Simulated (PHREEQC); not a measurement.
Part of a PHREEQC output (ion-association model, wateq4f.dat) (species under 1e-09 mol/kgw left out):

```
Initial solution 1.

-----------------------------Solution composition------------------------------

	Elements           Molality       Moles

	Cl                6.900e-02   6.900e-02
	Fe(2)             6.400e-03   6.400e-03
	Mg                1.000e-04   1.000e-04
	Na                7.120e-02   7.120e-02
	P                 2.200e-03   2.200e-03
	S(6)              6.500e-03   6.500e-03

----------------------------Description of solution----------------------------

                                       pH  =   4.737      Charge balance
                                       pe  =   4.000
                        Activity of water  =   0.997
                 Ionic strength (mol/kgw)  =   9.138e-02
                       Mass of water (kg)  =   1.000e+00
                 Total alkalinity (eq/kg)  =  -1.265e-17
                       Temperature (°C)  =   5.00
                  Electrical balance (eq)  =   5.378e-17
 Percent error, 100*(Cat-|An|)/(Cat+|An|)  =   0.00
                               Iterations  =  11
                                  Total H  = 1.110168e+02
                                  Total O  = 5.554102e+01

----------------------------Distribution of species----------------------------

                                               Log       Log       Log    mole V
   Species          Molality    Activity  Molality  Activity     Gamma  cm³/mol

   H+              2.200e-05   1.833e-05    -4.658    -4.737    -0.079      0.00
   H2O             5.551e+01   9.974e-01     1.744    -0.001     0.000     18.02
Cl            6.900e-02
   Cl-             6.882e-02   5.345e-02    -1.162    -1.272    -0.110     (0)
   FeCl+           1.815e-04   1.441e-04    -3.741    -3.841    -0.100     (0)
Fe(2)         6.400e-03
   Fe+2            4.640e-03   1.953e-03    -2.333    -2.709    -0.376     (0)
   FeH2PO4+        1.073e-03   8.575e-04    -2.969    -3.067    -0.098     (0)
   FeSO4           4.850e-04   4.953e-04    -3.314    -3.305     0.009     (0)
   FeCl+           1.815e-04   1.441e-04    -3.741    -3.841    -0.100     (0)
   FeHPO4          2.004e-05   2.046e-05    -4.698    -4.689     0.009     (0)
   FeHSO4+         7.492e-08   5.935e-08    -7.125    -7.227    -0.101     (0)
   FeOH+           8.529e-09   6.773e-09    -8.069    -8.169    -0.100     (0)
Mg            1.000e-04
   Mg+2            8.851e-05   3.780e-05    -4.053    -4.423    -0.370     (0)
   MgSO4           1.054e-05   1.077e-05    -4.977    -4.968     0.009     (0)
   MgH2PO4+        8.941e-07   7.142e-07    -6.049    -6.146    -0.098     (0)
   MgHPO4          4.838e-08   4.941e-08    -7.315    -7.306     0.009     (0)
Na            7.120e-02
   Na+             7.055e-02   5.599e-02    -1.151    -1.252    -0.100     (0)
   NaSO4-          6.473e-04   5.171e-04    -3.189    -3.286    -0.098     (0)
   NaHPO4-         3.597e-07   2.873e-07    -6.444    -6.542    -0.098     (0)
P             2.200e-03
   H2PO4-          1.097e-03   8.761e-04    -2.960    -3.057    -0.098     (0)
   FeH2PO4+        1.073e-03   8.575e-04    -2.969    -3.067    -0.098     (0)
   FeHPO4          2.004e-05   2.046e-05    -4.698    -4.689     0.009     (0)
   HPO4-2          6.620e-06   2.632e-06    -5.179    -5.580    -0.401     (0)
   H3PO4           1.793e-06   1.831e-06    -5.747    -5.737     0.009     (0)
   MgH2PO4+        8.941e-07   7.142e-07    -6.049    -6.146    -0.098     (0)
   NaHPO4-         3.597e-07   2.873e-07    -6.444    -6.542    -0.098     (0)
   MgHPO4          4.838e-08   4.941e-08    -7.315    -7.306     0.009     (0)
S(6)          6.500e-03
   SO4-2           5.354e-03   2.111e-03    -2.271    -2.676    -0.404     (0)
   NaSO4-          6.473e-04   5.171e-04    -3.189    -3.286    -0.098     (0)
   FeSO4           4.850e-04   4.953e-04    -3.314    -3.305     0.009     (0)
   MgSO4           1.054e-05   1.077e-05    -4.977    -4.968     0.009     (0)
   HSO4-           3.209e-06   2.528e-06    -5.494    -5.597    -0.104     (0)
   FeHSO4+         7.492e-08   5.935e-08    -7.125    -7.227    -0.101     (0)

------------------------------Saturation indices-------------------------------

  Phase               SI** log IAP   log K(278 K,   1 atm)

  Brucite         -13.22      5.05   18.27  Mg(OH)2
  Epsomite         -4.82     -7.11   -2.29  MgSO4:7H2O
  H2(g)           -17.47    -20.53   -3.06  H2
  H2O(g)           -2.07     -0.00    2.06  H2O
  Halite           -4.06     -2.52    1.53  NaCl
  Melanterite      -2.91     -5.39   -2.49  FeSO4:7H2O
  Mirabilite       -3.08     -5.19   -2.11  Na2SO4:10H2O
  O2(g)           -55.52    -58.24   -2.71  O2
  Thenardite       -5.03     -5.18   -0.15  Na2SO4
  Vivianite         1.11    -34.89  -36.00  Fe3(PO4)2:8H2O

**For a gas, SI = log10(fugacity). Fugacity = pressure * phi / 1 atm.
  For ideal gases, phi = 1.
```

### Question
What share of the P does its main species hold, and what mean charge does dissolved P carry?

### Answer
H2PO4- holds 50 % of the P; over all its species the charge per P is -0.02.

This is a speciation only: nothing precipitates in the calculation. H3PO4, which wateq4f.dat lacks, is added to it with the constant of phreeqc.dat. Constants without temperature data keep their 25 °C values here. Rows of some solids may be left out of the saturation table. The pe isn't typed and stays at its default of 4, so the indices of metals, sulfur and redox gases mean little. Solids whose constants lack an enthalpy keep their 25 °C log K in the table.
